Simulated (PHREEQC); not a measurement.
PHREEQC input (ion-association model, phreeqc.dat):

```
SOLUTION_MASTER_SPECIES
  Tma  Tma+  0  Tma  74.145  # tetramethylammonium, taken as a free cation
SOLUTION_SPECIES
  Tma+ = Tma+
    -log_k 0
    -gamma 4.0 0
SOLUTION 1
  temp 25
  pressure 300
  units mol/kgw
  pH 7 charge
  F 0.057
  Tma 0.002
  Si 3.4e-05
END
```

Output:

```
Initial solution 1.

-----------------------------Solution composition------------------------------

	Elements           Molality       Moles

	F                 5.700e-02   5.700e-02
	Si                3.400e-05   3.400e-05
	Tma               2.000e-03   2.000e-03

----------------------------Description of solution----------------------------

                                       pH  =   2.236      Charge balance
                                       pe  =   4.000
    Specific Conductance (µS/cm,  25°C)  = 2438
                        Density (g/cm³)  =   1.01091
                               Volume (L)  =   0.99048
                        Activity of water  =   0.999
                 Ionic strength (mol/kgw)  =   8.339e-03
                       Mass of water (kg)  =   1.000e+00
                 Total alkalinity (eq/kg)  =  -5.500e-02
                       Temperature (°C)  =  25.00
                           Pressure (atm)  = 300.00
                  Electrical balance (eq)  =  -2.628e-14
 Percent error, 100*(Cat-|An|)/(Cat+|An|)  =  -0.00
                               Iterations  =  13
                                  Total H  = 1.110673e+02
                                  Total O  = 5.550622e+01

----------------------------Distribution of species----------------------------

                                               Log       Log       Log    mole V
   Species          Molality    Activity  Molality  Activity     Gamma  cm³/mol

   H+              6.305e-03   5.801e-03    -2.200    -2.236    -0.036      0.00
   OH-             2.475e-12   2.249e-12   -11.606   -11.648    -0.042     -3.02
   H2O             5.551e+01   9.989e-01     1.744    -0.000     0.000     17.83
F             5.700e-02
   HF              4.741e-02   4.750e-02    -1.324    -1.323     0.001     13.05
   F-              7.090e-03   6.443e-03    -2.149    -2.191    -0.042     -0.49
   HF2-            1.147e-03   1.044e-03    -2.941    -2.981    -0.041     22.22
   SiF6-2          3.400e-05   2.354e-05    -4.469    -4.628    -0.160     41.86
H(0)          3.358e-16
   H2              1.679e-16   1.682e-16   -15.775   -15.774     0.001     28.48
O(0)          0.000e+00
   O2              0.000e+00   0.000e+00   -61.106   -61.105     0.001     29.99
Si            3.400e-05
   SiF6-2          3.400e-05   2.354e-05    -4.469    -4.628    -0.160     41.86
   H4SiO4          4.153e-13   4.161e-13   -12.382   -12.381     0.001     52.46
   H3SiO4-         1.553e-20   1.413e-20   -19.809   -19.850    -0.041     28.77
   H2SiO4-2        3.389e-31   2.355e-31   -30.470   -30.628    -0.158     (0)
Tma           2.000e-03
   Tma+            2.000e-03   1.820e-03    -2.699    -2.740    -0.041     (0)

------------------------------Saturation indices-------------------------------

  Phase               SI** log IAP   log K(298 K, 300 atm)

  Chalcedony       -8.86    -12.38   -3.52  SiO2
  H2(g)           -12.52    -15.77   -3.25  H2
  H2O(g)           -1.41     -0.00    1.41  H2O
  O2(g)           -58.05    -61.10   -3.05  O2
  Quartz           -8.43    -12.38   -3.95  SiO2
  SiO2(a)          -9.58    -12.38   -2.80  SiO2

**For a gas, SI = log10(fugacity). Fugacity = pressure * phi / 1 atm.
  For ideal gases, phi = 1.
```

Precipitation was switched off in this run. Under pressure, the constants of complexes without a molar volume in the database are unreliable. (CH3)4N+ isn't in the database: it is added as a free cation with an ion size of 4 Å. SiF6-2 is the database's only silicon fluoride. Rows of some solids may be left out of the saturation table. The pe isn't typed and stays at its default of 4, so the indices of metals, sulfur and redox gases mean little. The printed conductance leaves out ions that have no diffusion coefficient in the database. Solids without a molar volume get a wrong pressure term in the table.
